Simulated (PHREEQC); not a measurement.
Part of a PHREEQC output (ion-association model, phreeqc.dat) (species under 1e-09 mol/kgw left out):

```
Initial solution 1.

-----------------------------Solution composition------------------------------

	Elements           Molality       Moles

	Ca                1.245e-02   1.245e-02
	Cl                1.322e-02   1.322e-02
	Cu(2)             2.153e-05   2.153e-05
	Fe(3)             2.612e-03   2.612e-03
	K                 1.749e-03   1.749e-03
	Mg                2.052e-02   2.052e-02
	Mn(2)             5.511e-04   5.511e-04
	Na                5.338e-03   5.338e-03
	S(6)              4.010e-02   4.010e-02
	Sr                1.596e-03   1.596e-03
	Zn                4.370e-04   4.370e-04

----------------------------Description of solution----------------------------

                                       pH  =   2.100
                                       pe  =  11.800
    Specific Conductance (µS/cm,  25°C)  = 7990
                        Density (g/cm³)  =   1.00245
                               Volume (L)  =   1.00341
                        Activity of water  =   0.998
                 Ionic strength (mol/kgw)  =   1.019e-01
                       Mass of water (kg)  =   1.000e+00
                 Total alkalinity (eq/kg)  =  -2.171e-02
                       Temperature (°C)  =  25.00
                  Electrical balance (eq)  =   9.126e-03
 Percent error, 100*(Cat-|An|)/(Cat+|An|)  =   7.53
                               Iterations  =  12
                                  Total H  = 1.110290e+02
                                  Total O  = 5.566668e+01

----------------------------Distribution of species----------------------------

                                               Log       Log       Log    mole V
   Species          Molality    Activity  Molality  Activity     Gamma  cm³/mol

   H+              9.633e-03   7.943e-03    -2.016    -2.100    -0.084      0.00
   H2O             5.551e+01   9.984e-01     1.744    -0.001     0.000     18.07
Ca            1.245e-02
   Ca+2            8.425e-03   3.275e-03    -2.074    -2.485    -0.410    -17.43
   CaSO4           3.764e-03   3.854e-03    -2.424    -2.414     0.010      7.50
   CaHSO4+         2.579e-04   2.012e-04    -3.589    -3.696    -0.108     (0)
Cl            1.322e-02
   Cl-             1.319e-02   1.009e-02    -1.880    -1.996    -0.116     18.34
   FeCl+2          1.786e-05   6.679e-06    -4.748    -5.175    -0.427     (0)
   MnCl+           7.806e-06   6.104e-06    -5.108    -5.214    -0.107     -2.92
   ZnCl+           3.474e-06   2.668e-06    -5.459    -5.574    -0.115    -14.08
   FeCl2+          3.852e-07   3.012e-07    -6.414    -6.521    -0.107     (0)
   CuCl+           1.970e-07   1.513e-07    -6.705    -6.820    -0.115      0.95
   ZnCl2           2.754e-08   2.820e-08    -7.560    -7.550     0.010    102.03
   MnCl2           2.627e-08   2.690e-08    -7.580    -7.570     0.010     85.89
Cu(2)         2.153e-05
   Cu+2            1.398e-05   5.569e-06    -4.855    -5.254    -0.400    -25.95
   CuSO4           7.350e-06   7.524e-06    -5.134    -5.124     0.010     13.09
   CuCl+           1.970e-07   1.513e-07    -6.705    -6.820    -0.115      0.95
Fe(3)         2.612e-03
   FeSO4+          2.033e-03   1.590e-03    -2.692    -2.799    -0.107     (0)
   Fe(SO4)2-       2.951e-04   2.302e-04    -3.530    -3.638    -0.108     (0)
   Fe+3            1.243e-04   2.191e-05    -3.905    -4.659    -0.754     (0)
   FeHSO4+2        9.130e-05   3.382e-05    -4.040    -4.471    -0.431     (0)
   FeOH+2          4.756e-05   1.778e-05    -4.323    -4.750    -0.427     (0)
   FeCl+2          1.786e-05   6.679e-06    -4.748    -5.175    -0.427     (0)
   Fe(OH)2+        9.402e-07   7.401e-07    -6.027    -6.131    -0.104     (0)
   Fe2(OH)2+4      4.520e-07   8.510e-09    -6.345    -8.070    -1.725     (0)
   FeCl2+          3.852e-07   3.012e-07    -6.414    -6.521    -0.107     (0)
K             1.749e-03
   K+              1.674e-03   1.277e-03    -2.776    -2.894    -0.118      9.24
   KSO4-           7.543e-05   5.937e-05    -4.122    -4.226    -0.104     34.38
Mg            2.052e-02
   Mg+2            1.272e-02   5.149e-03    -1.896    -2.288    -0.393    -21.13
   MgSO4           7.803e-03   7.989e-03    -2.108    -2.098     0.010      5.84
Mn(2)         5.511e-04
   Mn+2            3.726e-04   1.484e-04    -3.429    -3.828    -0.400    -18.14
   MnSO4           1.706e-04   1.747e-04    -3.768    -3.758     0.010     22.54
   MnCl+           7.806e-06   6.104e-06    -5.108    -5.214    -0.107     -2.92
   MnCl2           2.627e-08   2.690e-08    -7.580    -7.570     0.010     85.89
Na            5.338e-03
   Na+             5.167e-03   4.051e-03    -2.287    -2.392    -0.106     -1.09
   NaSO4-          1.707e-04   1.344e-04    -3.768    -3.872    -0.104     16.34
S(6)          4.010e-02
   SO4-2           1.787e-02   6.618e-03    -1.748    -2.179    -0.431     15.60
   MgSO4           7.803e-03   7.989e-03    -2.108    -2.098     0.010      5.84
   HSO4-           6.551e-03   5.111e-03    -2.184    -2.291    -0.108     40.54
   CaSO4           3.764e-03   3.854e-03    -2.424    -2.414     0.010      7.50
   FeSO4+          2.033e-03   1.590e-03    -2.692    -2.799    -0.107     (0)
   SrSO4           5.271e-04   5.397e-04    -3.278    -3.268     0.010     24.24
   Fe(SO4)2-       2.951e-04   2.302e-04    -3.530    -3.638    -0.108     (0)
   CaHSO4+         2.579e-04   2.012e-04    -3.589    -3.696    -0.108     (0)
   NaSO4-          1.707e-04   1.344e-04    -3.768    -3.872    -0.104     16.34
   MnSO4           1.706e-04   1.747e-04    -3.768    -3.758     0.010     22.54
   ZnSO4           1.488e-04   1.523e-04    -3.827    -3.817     0.010     21.71
   FeHSO4+2        9.130e-05   3.382e-05    -4.040    -4.471    -0.431     (0)
   KSO4-           7.543e-05   5.937e-05    -4.122    -4.226    -0.104     34.38
   Zn(SO4)2-2      2.212e-05   8.194e-06    -4.655    -5.087    -0.431    -11.30
   CuSO4           7.350e-06   7.524e-06    -5.134    -5.124     0.010     13.09
Sr            1.596e-03
   Sr+2            1.069e-03   4.182e-04    -2.971    -3.379    -0.407    -17.12
   SrSO4           5.271e-04   5.397e-04    -3.278    -3.268     0.010     24.24
Zn            4.370e-04
   Zn+2            2.626e-04   9.818e-05    -3.581    -4.008    -0.427    -24.68
   ZnSO4           1.488e-04   1.523e-04    -3.827    -3.817     0.010     21.71
   Zn(SO4)2-2      2.212e-05   8.194e-06    -4.655    -5.087    -0.431    -11.30
   ZnCl+           3.474e-06   2.668e-06    -5.459    -5.574    -0.115    -14.08
   ZnCl2           2.754e-08   2.820e-08    -7.560    -7.550     0.010    102.03

------------------------------Saturation indices-------------------------------

  Phase               SI** log IAP   log K(298 K,   1 atm)

  Celestite         1.10     -5.56   -6.66  SrSO4
  Fe(OH)3(a)       -3.25      1.64    4.89  Fe(OH)3
  Goethite          2.64      1.64   -1.00  FeOOH
  Gypsum           -0.08     -4.67   -4.58  CaSO4:2H2O
  H2(g)           -27.85    -30.95   -3.10  H2
  H2O(g)           -1.50     -0.00    1.50  H2O
  Halite           -5.96     -4.39    1.57  NaCl
  Hausmannite     -32.12     28.91   61.03  Mn3O4
  Hematite          7.29      3.28   -4.01  Fe2O3
  Jarosite-K        0.58     -8.63   -9.21  KFe3(SO4)2(OH)6
  Manganite       -11.07     14.27   25.34  MnOOH
  O2(g)           -27.59    -30.48   -2.89  O2
  Pyrochroite     -14.83      0.37   15.20  Mn(OH)2
  Pyrolusite      -13.21     28.17   41.38  MnO2:H2O
  Sylvite          -5.79     -4.89    0.90  KCl
  Zn(OH)2(e)      -11.31      0.19   11.50  Zn(OH)2

**For a gas, SI = log10(fugacity). Fugacity = pressure * phi / 1 atm.
  For ideal gases, phi = 1.
```

Problem. What share of the K does its main species hold, and what mean charge does dissolved K carry?

Solution. K+ holds 96 % of the K; over all its species the charge per K is 0.91.

Precipitation was switched off in this run. Examples of supersaturated solids here: Celestite, Jarosite-K. Others may be too. Complexes and solids missing from the database can't appear. Rows of some solids may be left out of the saturation table. The printed conductance leaves out ions that have no diffusion coefficient in the database.
